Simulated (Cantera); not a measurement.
Input: 1 mol TiN, 8.3 mol Cl2, a varied amount of H2, equilibrated at 850 °C and 0.0563 Torr.

These are equilibrium values from Cantera (NASA tables, ideal gas, pure condensed phases), not measurements of a reactor. Candidate condensed phases: NH4Cl, Ti, TiCl2, TiCl3, TiCl4, TiN; 17 gas species. TiN: taken at fixed stoichiometry. Equilibrium is a limit: real reactors are often held back by kinetics, nucleation or transport.

x: gas mole fraction; n: condensed amount in mol.

| n(H2) (mol) | x H2 | x HCl | x TiCl4 | x N2 | x TiCl3 | x TiCl2 | x Cl | n TiN(s) |
|---|---|---|---|---|---|---|---|---|
| 11 | 0.235 | 0.687 | 0.0279 | 0.0263 | 0.0246 | 5.26e-6 | 6.21e-6 | 0 |
| 15 | 0.361 | 0.577 | 0.0180 | 0.0207 | 0.0235 | 7.40e-6 | 4.20e-6 | 0.0430 |
| 20 | [?] | [?] | [?] | [?] | [?] | 6.00e-6 | [?] | [?] |
| 25 | 0.528 | 0.449 | 0.00506 | 0.00767 | 0.0103 | 5.03e-6 | 2.71e-6 | 0.490 |
| 30 | 0.585 | [?] | [?] | [?] | [?] | 4.33e-6 | [?] | [?] |
| 35 | 0.630 | 0.359 | 0.00205 | 0.00386 | 0.00568 | 3.80e-6 | 1.98e-6 | 0.666 |
| 40 | 0.666 | 0.325 | 0.00141 | 0.00294 | 0.00445 | 3.38e-6 | 1.74e-6 | 0.717 |
| 44 | 0.691 | 0.302 | 0.00108 | 0.00241 | 0.00374 | 3.11e-6 | 1.59e-6 | 0.748 |
| 49 | 0.717 | 0.277 | 0.000801 | 0.00193 | 0.00306 | 2.83e-6 | 1.44e-6 | 0.779 |
| 54 | 0.739 | 0.256 | 0.000608 | 0.00158 | 0.00255 | 2.59e-6 | 1.31e-6 | 0.803 |
| 59 | 0.758 | 0.238 | 0.000473 | 0.00132 | 0.00216 | 2.39e-6 | 1.20e-6 | 0.823 |
| 64 | 0.774 | 0.223 | 0.000374 | 0.00112 | 0.00185 | 2.22e-6 | 1.11e-6 | 0.839 |
| 68 | 0.786 | 0.211 | 0.000315 | 0.000985 | 0.00165 | 2.10e-6 | 1.05e-6 | 0.850 |

Task: Some entries are withheld; supply them.

Result: 
- 20, x H2: 0.456
- 20, x HCl: 0.508
- 20, x TiCl4: 0.00898
- 20, x N2: 0.0120
- 20, x TiCl3: 0.0149
- 20, x Cl: 3.30e-6
- 20, n TiN(s): 0.326
- 30, x HCl: 0.399
- 30, x TiCl4: 0.00311
- 30, x N2: 0.00530
- 30, x TiCl3: 0.00748
- 30, x Cl: 2.29e-6
- 30, n TiN(s): 0.595
